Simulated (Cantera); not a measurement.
**Reactions in the system Cr-N-O**

Source: NASA polynomial tables (part measured, part estimated), evaluated in Cantera. Values are per mole of reaction as written; species without (g) are pure solids or liquids, kept so even where they would boil at 1 bar.

4 N2(g) + Cr2O3 → 3 N2O(g) + 2 CrN

```tsv
T (K)	ΔH° (kJ)	ΔS° (J/K)	ΔG° (kJ)	log10 K
300	1145.3	-111.9	1178.8	-205.25
698	1145.1	-113.7	1224.5	-91.63
748	1145.6	-113.1	1230.2	-85.90
798	1146.1	-112.4	1235.8	-80.89
848	1146.6	-111.8	1241.4	-76.47
898	1147.2	-111.1	1247.0	-72.53
948	1147.9	-110.4	1252.5	-69.01
998	1148.6	-109.7	1258.0	-65.84
1048	1149.3	-109.0	1263.5	-62.97
```

6 CrN + 7 O3(g) → 6 CrO3(g) + 3 N2O(g)

```
T (K)  ΔH° (kJ)  ΔS° (J/K)  ΔG° (kJ)  log10 K
-----  --------  ---------  --------  -------
300     -1801.5      360.1   -1909.6   332.48
698     -1835.2      285.7   -2034.5   152.25
748     -1838.7      280.7   -2048.7   143.06
798     -1842.2      276.2   -2062.6   135.01
848     -1845.7      271.9   -2076.3   127.89
898     -1849.2      267.9   -2089.8   121.56
948     -1852.7      264.2   -2103.1   115.88
998     -1856.2      260.6   -2116.2   110.76
1048    -1859.7      257.1   -2129.2   106.12
```

4 N(g) + 2 CrO3(g) → Cr2N + 3 NO2(g)

| T (K) | ΔH° (kJ) | ΔS° (J/K) | ΔG° (kJ) | log10 K |
|---|---|---|---|---|
| 300 | -1327.9 | -360.3 | -1219.8 | 212.39 |
| 698 | -1333.0 | -371.8 | -1073.5 | 80.33 |
| 748 | -1333.2 | -372.1 | -1054.9 | 73.66 |
| 798 | -1333.3 | -372.2 | -1036.3 | 67.83 |
| 848 | -1333.3 | -372.1 | -1017.7 | 62.69 |
| 898 | -1333.1 | -372.0 | -999.1 | 58.11 |
| 948 | -1332.9 | -371.7 | -980.5 | 54.02 |
| 998 | -1332.5 | -371.3 | -961.9 | 50.34 |
| 1048 | -1332.0 | -370.8 | -943.4 | 47.02 |
